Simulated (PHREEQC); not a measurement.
**Spent oxide etchant: speciation**

A solution holds 160 mmol/kgw HF, 44 mmol/kgw H2SiF6, 16 mmol/kgw H3BO3 and 45 mmol/kgw H2SO4, at 30 °C. Closed to the air; pH follows from the charge balance.

Model: ion-association model, phreeqc.dat, run in PHREEQC.

Q: Give the saturation index SI = log(IAP/K) of Quartz (SiO2), SiO2(a) (SiO2), Chalcedony (SiO2), before anything precipitates. Which could form?

A: Quartz -4.48; SiO2(a) -5.71; Chalcedony -4.89. All of them are undersaturated. (pH 0.90.)

SiF6-2 is the database's only silicon fluoride. Real BF4- forms and hydrolyses slowly; the run takes it at equilibrium.

A positive SI says that a solid can form, not how fast.
